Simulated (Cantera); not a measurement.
An adiabatic, constant-volume homogeneous reactor starts with 4.24 % CH4, 0.275 % C2H6, 20.1 % O2, 75.4 % N2, at 1550 K and 4.34 atm.

Cantera simulation using GRI-Mech 3.0 (53 species, 325 reactions); the numbers are that mechanism's predictions, not measurements.

x: mole fraction; the columns are a selection and need not sum to one.

```tsv
t (s)	T (K)	P (bar)	x CH4	x C2H6	x O2	x O	x H2O2	x CH2CO	x HCO
5.00e-6	1550	4.40	0.0423	0.00271	0.201	2.71e-7	5.48e-8	7.53e-10	2.69e-10
1.25e-5	1549	4.40	0.0422	0.00264	0.201	…	…	…	…
3.13e-5	1555	4.42	0.0410	0.00244	0.200	3.78e-6	2.11e-6	4.62e-6	1.43e-7
7.83e-5	2577	7.42	<1e-12	<1e-12	0.104	0.00608	5.50e-7	<1e-12	7.66e-9
0.000196	2655	7.60	<1e-12	<1e-12	0.103	0.00348	7.28e-7	<1e-12	2.05e-9
0.000490	2648	7.58	<1e-12	<1e-12	0.101	0.00336	7.14e-7	<1e-12	1.95e-9
0.00122	2636	7.55	<1e-12	<1e-12	0.0985	0.00315	6.89e-7	<1e-12	1.79e-9
0.00306	2625	7.51	<1e-12	<1e-12	0.0958	0.00296	6.65e-7	<1e-12	1.65e-9
0.00766	2622	7.50	<1e-12	<1e-12	0.0950	0.00290	6.57e-7	<1e-12	1.61e-9
0.0192	2621	7.50	<1e-12	<1e-12	0.0950	0.00290	6.57e-7	<1e-12	1.61e-9
0.0479	2621	7.50	<1e-12	<1e-12	0.0950	0.00290	6.57e-7	<1e-12	1.61e-9
0.120	2621	7.50	<1e-12	<1e-12	0.0950	0.00290	6.57e-7	<1e-12	1.61e-9
0.300	2621	7.50	<1e-12	<1e-12	0.0950	0.00290	6.57e-7	<1e-12	1.61e-9
```

Problem. Some entries are withheld; supply them.

Solution. 
- 1.25e-5, x O: 9.28e-7
- 1.25e-5, x H2O2: 3.47e-7
- 1.25e-5, x CH2CO: 4.96e-8
- 1.25e-5, x HCO: 4.85e-9
